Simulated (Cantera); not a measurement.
What does this Cantera script print?

```python
import numpy as np
import cantera as ct

gas_names = """
    Mg NF3 N2
""".split()
cond_names = """
    MgF2(s) MgF2(L)
""".split()


# ... load() reads the species with a 1 bar reference pressure and builds the phases ...
species = {s.name: s for s in load("nasa_gas.yaml", gas_names) + load("nasa_condensed.yaml", cond_names)}
# Each term lists the table entries of one substance; the one whose range holds T is used.
reactions = {
    '3 Mg(g) + 2 NF3(g) = N2(g) + 3 MgF2':
        [(-3, ['Mg']), (-2, ['NF3']), (1, ['N2']), (3, ['MgF2(s)', 'MgF2(L)'])],
}


def pick(names, T):
    return next(species[n] for n in names if species[n].thermo.min_temp <= T <= species[n].thermo.max_temp)


results = []
for label, terms in reactions.items():
    print(label)
    print("     T/K   dH/kJ  dS/(J/K)   dG/kJ   log10 K")
    for T in [400, 500, 600, 700, 800, 900]:
        used = [(nu, pick(names, T)) for nu, names in terms]
        dH = sum(nu * s.thermo.h(T) for nu, s in used) / 1e6
        dS = sum(nu * s.thermo.s(T) for nu, s in used) / 1e3
        dG = dH - T * dS / 1e3
        logK = -dG * 1e6 / (ct.gas_constant * T * np.log(10))
        results.append((label, T, dH, dS, dG, logK, [s.name for _, s in used]))
        print(f"{T:8g} {dH:8.1f} {dS:8.1f} {dG:8.1f} {logK:8.2f}")
```

Result:

```
3 Mg(g) + 2 NF3(g) = N2(g) + 3 MgF2
     T/K   dH/kJ  dS/(J/K)   dG/kJ   log10 K
     400  -3546.0   -590.6  -3309.7   432.20
     500  -3541.1   -579.8  -3251.2   339.65
     600  -3536.2   -570.9  -3193.7   278.03
     700  -3531.3   -563.3  -3137.0   234.08
     800  -3526.4   -556.7  -3081.0   201.17
     900  -3521.3   -550.8  -3025.6   175.60
```

Source: NASA polynomial tables (part measured, part estimated), evaluated in Cantera. Condensed species are held in their standard states even where they would react or evaporate.
